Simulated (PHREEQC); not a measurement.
# Nickel, zinc or cadmium bath (model solution)

Make-up at 20 °C: 0.23 mol NiSO4 per kg of water. Closed to the air; pH follows from the charge balance.

Computed with PHREEQC (ion-association model, wateq4f.dat).

Problem. Give the saturation index SI = log(IAP/K) of Morenosite (NiSO4:7H2O), Ni(OH)2 (Ni(OH)2), before anything precipitates. Which could form?

Solution. Morenosite -0.76; Ni(OH)2 +0.09. Supersaturated: Ni(OH)2. (pH 6.01.)

A positive SI says that a solid can form, not how fast.
